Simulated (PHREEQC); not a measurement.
PHREEQC input (ion-association model, phreeqc.dat):

```
SOLUTION 1
  temp 25
  units mmol/kgw
  pH 7 charge
  S(6) 18.8
  Zn 18.8
END
```

Output (species under 1e-12 mol/kgw left out):

```
Initial solution 1.

-----------------------------Solution composition------------------------------

	Elements           Molality       Moles

	S(6)              1.880e-02   1.880e-02
	Zn                1.880e-02   1.880e-02

----------------------------Description of solution----------------------------

                                       pH  =   5.691      Charge balance
                                       pe  =   4.000
    Specific Conductance (µS/cm,  25°C)  = 2300
                        Density (g/cm³)  =   1.00005
                               Volume (L)  =   1.00298
                        Activity of water  =   0.999
                 Ionic strength (mol/kgw)  =   4.637e-02
                       Mass of water (kg)  =   1.000e+00
                 Total alkalinity (eq/kg)  =  -8.517e-15
                       Temperature (°C)  =  25.00
                  Electrical balance (eq)  =   1.385e-10
 Percent error, 100*(Cat-|An|)/(Cat+|An|)  =   0.00
                               Iterations  =   6
                                  Total H  = 1.110124e+02
                                  Total O  = 5.558142e+01

----------------------------Distribution of species----------------------------

                                               Log       Log       Log    mole V
   Species          Molality    Activity  Molality  Activity     Gamma  cm³/mol

   H+              2.376e-06   2.036e-06    -5.624    -5.691    -0.067      0.00
   OH-             6.085e-09   4.969e-09    -8.216    -8.304    -0.088     -3.88
   H2O             5.551e+01   9.995e-01     1.744    -0.000     0.000     18.07
S(6)          1.880e-02
   SO4-2           1.099e-02   5.183e-03    -1.959    -2.285    -0.326     15.21
   ZnSO4           6.600e-03   6.671e-03    -2.180    -2.176     0.005     21.71
   Zn(SO4)2-2      6.051e-04   2.810e-04    -3.218    -3.551    -0.333    -12.10
   HSO4-           1.243e-06   1.026e-06    -5.906    -5.989    -0.083     40.45
Zn            1.880e-02
   Zn+2            1.159e-02   5.490e-03    -1.936    -2.260    -0.325    -24.87
   ZnSO4           6.600e-03   6.671e-03    -2.180    -2.176     0.005     21.71
   Zn(SO4)2-2      6.051e-04   2.810e-04    -3.218    -3.551    -0.333    -12.10
   ZnOH+           3.580e-06   2.955e-06    -5.446    -5.529    -0.083     (0)
   Zn(OH)2         1.648e-08   1.666e-08    -7.783    -7.778     0.005     (0)

------------------------------Saturation indices-------------------------------

  Phase               SI** log IAP   log K(298 K,   1 atm)

  H2(g)           -19.43    -22.53   -3.10  H2
  H2O(g)           -1.50     -0.00    1.50  H2O
  O2(g)           -44.42    -47.32   -2.89  O2
  Zn(OH)2(e)       -2.38      9.12   11.50  Zn(OH)2

**For a gas, SI = log10(fugacity). Fugacity = pressure * phi / 1 atm.
  For ideal gases, phi = 1.
```

This is a speciation only: nothing precipitates in the calculation. Rows of some solids may be left out of the saturation table. The pe isn't typed and stays at its default of 4, so the indices of metals, sulfur and redox gases mean little. The printed conductance leaves out ions that have no diffusion coefficient in the database.
